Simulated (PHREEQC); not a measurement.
PHREEQC input (ion-association model, phreeqc.dat):

```
SOLUTION 1
  temp 20
  units mol/kgw
  pH 7 charge
  P 0.097
  F 0.00059
  C(4) 0.083
  K 0.166
  N(-3) 0.00016
END
```

Output (species under 1e-08 mol/kgw left out):

```
Initial solution 1.

-----------------------------Solution composition------------------------------

	Elements           Molality       Moles

	C(4)              8.300e-02   8.300e-02
	F                 5.900e-04   5.900e-04
	K                 1.660e-01   1.660e-01
	N(-3)             1.600e-04   1.600e-04
	P                 9.700e-02   9.700e-02

----------------------------Description of solution----------------------------

                                       pH  =   6.308      Charge balance
                                       pe  =   4.000
    Specific Conductance (µS/cm,  20°C)  = 12867
                        Density (g/cm³)  =   1.01173
                               Volume (L)  =   1.00847
                        Activity of water  =   0.994
                 Ionic strength (mol/kgw)  =   1.860e-01
                       Mass of water (kg)  =   1.000e+00
                 Total alkalinity (eq/kg)  =   6.857e-02
                       Total CO2 (mol/kg)  =   8.300e-02
                       Temperature (°C)  =  20.00
                  Electrical balance (eq)  =  -9.472e-12
 Percent error, 100*(Cat-|An|)/(Cat+|An|)  =  -0.00
                               Iterations  =   7
                                  Total H  = 1.112278e+02
                                  Total O  = 5.610484e+01

----------------------------Distribution of species----------------------------

                                               Log       Log       Log    mole V
   Species          Molality    Activity  Molality  Activity     Gamma  cm³/mol

   H+              6.135e-07   4.919e-07    -6.212    -6.308    -0.096      0.00
   OH-             1.936e-08   1.384e-08    -7.713    -7.859    -0.146     -3.77
   H2O             5.551e+01   9.941e-01     1.744    -0.003     0.000     18.05
C(4)          8.300e-02
   HCO3-           4.462e-02   3.356e-02    -1.350    -1.474    -0.124     25.09
   CO2             3.832e-02   4.000e-02    -1.417    -1.398     0.019     34.19
   (CO2)2          2.374e-05   2.478e-05    -4.624    -4.606     0.019     68.37
   CO3-2           8.979e-06   2.874e-06    -5.047    -5.542    -0.495     -4.16
F             5.900e-04
   F-              5.897e-04   4.214e-04    -3.229    -3.375    -0.146     -1.03
   HF              2.724e-07   2.844e-07    -6.565    -6.546     0.019     12.26
K             1.660e-01
   K+              1.639e-01   1.179e-01    -0.785    -0.928    -0.143      9.15
   KHPO4-          2.061e-03   1.550e-03    -2.686    -2.810    -0.124     39.04
N(-3)         1.600e-04
   NH4+            1.599e-04   1.103e-04    -3.796    -3.957    -0.161     18.07
   NH3             8.550e-08   8.924e-08    -7.068    -7.049     0.019     24.19
P             9.700e-02
   H2PO4-          7.306e-02   5.495e-02    -1.136    -1.260    -0.124     33.87
   HPO4-2          2.188e-02   6.742e-03    -1.660    -2.171    -0.511      8.29
   KHPO4-          2.061e-03   1.550e-03    -2.686    -2.810    -0.124     39.04
   H3PO4           3.588e-06   3.745e-06    -5.445    -5.427     0.019     47.12
   PO4-3           1.002e-07   5.582e-09    -6.999    -8.253    -1.254    -19.74

------------------------------Saturation indices-------------------------------

  Phase               SI** log IAP   log K(293 K,   1 atm)

  CO2(g)            0.01     -1.40   -1.41  CO2
  H2(g)           -20.66    -23.74   -3.09  H2
  H2O(g)           -1.64     -0.00    1.63  H2O
  NH3(g)           -8.95     -7.05    1.90  NH3
  O2(g)           -43.68    -46.54   -2.85  O2

**For a gas, SI = log10(fugacity). Fugacity = pressure * phi / 1 atm.
  For ideal gases, phi = 1.
```

This is a speciation only: nothing precipitates in the calculation. Complexes and solids missing from the database can't appear. Rows of some solids may be left out of the saturation table. The pe isn't typed and stays at its default of 4, so the indices of metals, sulfur and redox gases mean little.
